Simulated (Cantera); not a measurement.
A closed system holds: 1 mol SiCl4, 1.7 mol CH4, 2000 mol H2.

These are equilibrium values from Cantera (NASA tables, ideal gas, pure condensed phases), not measurements of a reactor. Candidate condensed phases: C, C6H6, C7H8, C8H18, Si, SiC; 109 gas species. The tables' values for SiCl3 are old estimates. The numbers say what is thermodynamically allowed, not how fast it happens.

Stable condensed phases, one row left out:

```
T in °C \ P in Pa
            100    220    460   1000   2200   4600  10000  22000  46000 100000
   1600       A      B      B      B      B      B      B      B      B      B
   1525       A      A      A      A      B      B      B      B      B      B
   1450       A      A      A      A      A      A      A      B      B      B
   1375       A      A      A      A      A      A      A      B      B      B
   1300       A      A      A      A      A      A      A      B      B      B
   1225       A      A      A      A      A      A      A      B      B      B
   1150       A      A      A      A      A      A      B      B      B      B
   1075       A      A      A      A      A      A      B      B      B      B
   1000       A      A      A      A      A      B      B      B      B      B
    850       A      A      A      A      B      B      B      B      B      B
    775       A      A      A      B      B      B      B      B      B      B
```

A: C + SiC; B: SiC.

### Question
Give the row for 925 °C.

### Answer
100: C + SiC; 220: C + SiC; 460: C + SiC; 1000: C + SiC; 2200: SiC; 4600: SiC; 10000: SiC; 22000: SiC; 46000: SiC; 100000: SiC.
